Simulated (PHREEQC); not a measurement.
A made-up water analysis in mg/L, 39 °C, pH 2.54, pe 8.7:

| constituent | mg/L |
|---|---|
| Na | 80.4 |
| K | 0.792 |
| Ca | 284 |
| Mg | 11.9 |
| Cl | 87.3 |
| S(6) as SO4 | 1120 |
| Al | 9.19 |
| Mn(2) | 0.851 |
| Fe(3) | 0.119 |

Valence states are taken as typed.

Model: ion-association model, phreeqc.dat, run in PHREEQC.

Give the saturation index SI = log(IAP/K) of Gypsum (CaSO4:2H2O), Gibbsite (Al(OH)3), Goethite (FeOOH), Hematite (Fe2O3), before anything precipitates. Which could form?

Gypsum -0.40; Gibbsite -4.56; Goethite +1.49; Hematite +5.04. Supersaturated: Goethite, Hematite. (pH 2.54.)

Away from 25 °C the constants follow the database's enthalpies or fits; those with neither stay at their 25 °C values.

A positive SI says that a solid can form, not how fast.
